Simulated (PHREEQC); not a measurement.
PHREEQC input (ion-association model, phreeqc.dat):

```
SOLUTION 1
  temp 10
  units mol/kgw
  pH 7 charge
  Cl 0.184
  Ca 0.092
END
SELECTED_OUTPUT 1
  -reset false
  -pH true
  -pe true
  -ionic_strength true
  -water true
  -totals Ca Cl Fe Si Fe(2) Fe(3)
  -molalities H+ Ca+2 Fe+2 H4SiO4 Cl- OH- O2 CaOH+ FeOH+ Fe(OH)3-
    FeCl+ Fe+3 FeOH+2 Fe(OH)2+ Fe(OH)3 Fe(OH)4- Fe(OH)2 Fe2(OH)2+4 Fe3(OH)4+5 FeCl+2
    FeCl2+ FeCl3 H3SiO4- H2SiO4-2
  -equilibrium_phases SiO2(a)
PRINT
  -reset false
USE solution 1
REACTION 1
  FeCl2 1
  0 0.00208 0.00417 0.00625 0.00833 0.0104 0.0125 0.0146 0.0167 0.0187 0.0208 0.0229 0.025 moles
EQUILIBRIUM_PHASES 1
  SiO2(a) 0 0.5
END
```

Selected output (columns that matter, 11 of 13 rows; FeCl2 added (mol) added in front):

```
FeCl2 added (mol)	pH	mu	Cl	Fe	Si	m_H+	m_Fe+2	m_H4SiO4	m_Cl-	m_OH-	m_FeCl+	SiO2(a)
0	6.4246	0.27601	0.18401	0	0.001339	4.7677e-07	0	0.0013385	0.18401	1.134e-08	0	0.49866
0.00208	6.3456	0.28197	0.18817	0.0020801	0.0013368	5.7244e-07	0.0019368	0.0013364	0.18803	9.4772e-09	0.00014313	0.49866
0.00417	6.2882	0.28794	0.19235	0.0041702	0.0013346	6.5396e-07	0.0038793	0.0013343	0.19206	8.3236e-09	0.00029061	0.49867
0.00833	6.2069	0.29981	0.20067	0.0083304	0.0013304	7.9002e-07	0.0077351	0.0013301	0.20007	6.9347e-09	0.00059476	0.49867
0.0104	6.1761	0.30571	0.20481	0.0104	0.0013283	8.4895e-07	0.0096487	0.001328	0.20406	6.4735e-09	0.00075125	0.49867
0.0125	6.149	0.31169	0.20901	0.012501	0.0013261	9.0438e-07	0.011587	0.0013259	0.2081	6.0955e-09	0.0009134	0.49867
0.0146	6.1252	0.31766	0.21321	0.014601	0.001324	9.5622e-07	0.013521	0.0013238	0.21213	5.7826e-09	0.0010789	0.49868
0.0167	6.1039	0.32362	0.21741	0.016701	0.0013219	1.005e-06	0.015452	0.0013217	0.21616	5.5182e-09	0.0012478	0.49868
0.0208	6.0681	0.33524	0.22561	0.020801	0.0013178	1.0931e-06	0.019213	0.0013176	0.22402	5.1022e-09	0.0015867	0.49868
0.0229	6.0521	0.34119	0.22981	0.022901	0.0013158	1.1352e-06	0.021135	0.0013156	0.22805	4.927e-09	0.001765	0.49868
0.025	6.0373	0.34712	0.23401	0.025001	0.0013137	1.1754e-06	0.023054	0.0013135	0.23206	4.7714e-09	0.0019463	0.49869
```

Species that the database lacks are ignored. At this temperature some constants are extrapolated from 25 °C, and those without enthalpy data are left unchanged.
